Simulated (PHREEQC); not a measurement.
0.013 mol of Quartz (SiO2) reacts with 1 kg of water at 80 °C by the database's rate law, with 13 m² per mol, salt factor 1. O2 is buffered at 0.21 atm. CO2 from the air is kept out. Precipitation was switched off in this run.

Base run: PHREEQC, ion-association model, phreeqc.dat. Each further column changes one thing. The table gives dissolved Si (mol/kgw).

```tsv
time (s)	base	surface area ten times larger	temperature from 80 to 95 °C
200000	1.96e-7	1.96e-6	6.83e-7
502000	4.91e-7	4.89e-6	___
796000	7.79e-7	7.74e-6	___
1260000	1.23e-6	1.22e-5	4.29e-6
3170000	3.10e-6	___	___
7960000	7.74e-6	___	2.67e-5
1.26e7	1.22e-5	0.000109	4.17e-5
2.00e7	1.92e-5	0.000162	6.50e-5
5.02e7	4.68e-5	0.000313	0.000152
1.26e8	0.000109	0.000460	0.000321
2.00e8	0.000162	___	___
```

### Question
Some entries are withheld; supply them.

### Answer

- 502000, temperature from 80 to 95 °C: 1.71e-6
- 796000, temperature from 80 to 95 °C: 2.71e-6
- 3170000, surface area ten times larger: 3.01e-5
- 3170000, temperature from 80 to 95 °C: 1.07e-5
- 7960000, surface area ten times larger: 7.21e-5
- 2.00e8, surface area ten times larger: 0.000494
- 2.00e8, temperature from 80 to 95 °C: 0.000437

At this temperature some constants are extrapolated from 25 °C, and those without enthalpy data are left unchanged.
